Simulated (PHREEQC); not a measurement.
# Spent oxide etchant

A solution holds 0.0013 mol/kgw HF and 0.084 mol/kgw (NH4)2SiF6, at 25 °C. Closed to the air; pH follows from the charge balance.

Equilibrium calculation in PHREEQC: ion-association model, phreeqc.dat.

Problem. Give the saturation index SI = log(IAP/K) of SiO2(a) (SiO2), Quartz (SiO2), Chalcedony (SiO2), before anything precipitates. Which could form?

Solution. SiO2(a) -0.48; Quartz +0.79; Chalcedony +0.36. Supersaturated: Quartz, Chalcedony. (pH 3.00.)

SiF6-2 is the database's only silicon fluoride.

A positive SI says that a solid can form, not how fast.
